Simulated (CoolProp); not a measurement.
The fluid at 298.15 K and 0.0207 MPa is compressed adiabatically to 0.0498 MPa with isentropic efficiency 0.7. The same conditions are run with several fluids, on thermodynamics alone (safety and materials aside).

Values from CoolProp's reference Helmholtz-energy equation of state of each fluid (R1224YDZ: Akasaka 2023; R22: Kamei 1995; R1123: Akasaka 2020; isobutene: Lemmon 2005; C2F6 (R116): Lemmon 2006).

### Question
Rank R1224YDZ, R22, R1123, isobutene, C2F6 (R116) by work (kJ/kg), highest first.

### Answer
isobutene (57.3), R1123 (39.8), R22 (38.2), C2F6 (R116) (23.2), R1224YDZ (21.4)

```json
[
 {"fluid": "R1224YDZ", "final temperature (K)": "326.1", "final density (kg/m³)": "2.77"},
 {"fluid": "R22", "final temperature (K)": "354.4", "final density (kg/m³)": "1.47"},
 {"fluid": "R1123", "final temperature (K)": "343.6", "final density (kg/m³)": "1.43"},
 {"fluid": "isobutene", "final temperature (K)": "333.2", "final density (kg/m³)": "1.02"},
 {"fluid": "C2F6 (R116)", "final temperature (K)": "327.6", "final density (kg/m³)": "2.53"}
]
```
